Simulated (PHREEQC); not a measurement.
0.2 mol of Quartz (SiO2) reacts with 1 kg of water holding 4.4e-05 mol CO2 at 25 °C by the database's rate law, with 51 m² per mol, salt factor 1. Oxygen alone is held at its pressure in air (log pO2 = -0.68). No CO2 enters from the air. Nothing may precipitate in this run.

All values are PHREEQC results (ion-association model, phreeqc.dat), not measurements.

| time (s) | pH | dissolved Si (mol/kgw) | SI of Quartz |
|---|---|---|---|
| 20000 | 5.38 | 4.15e-9 | -4.40 |
| 31700 | 5.38 | 6.57e-9 | -4.20 |
| 50200 | 5.38 | 1.04e-8 | -4.00 |
| 79600 | 5.38 | 1.65e-8 | -3.80 |
| 126000 | 5.38 | 2.61e-8 | -3.60 |
| 200000 | 5.38 | 4.14e-8 | -3.40 |
| 317000 | 5.38 | 6.57e-8 | -3.20 |
| 502000 | 5.38 | 1.04e-7 | -3.00 |
| 796000 | 5.38 | 1.65e-7 | -2.80 |
| 1260000 | 5.38 | 2.61e-7 | -2.60 |
| 2000000 | 5.38 | 4.13e-7 | -2.40 |
| 3170000 | 5.38 | 6.55e-7 | -2.20 |
| 5020000 | 5.38 | 1.03e-6 | -2.00 |
| 7960000 | 5.38 | 1.64e-6 | -1.81 |
| 1.26e7 | 5.38 | 2.58e-6 | -1.61 |
| 2.00e7 | 5.38 | 4.06e-6 | -1.41 |

Complexes and solids missing from the database can't appear.
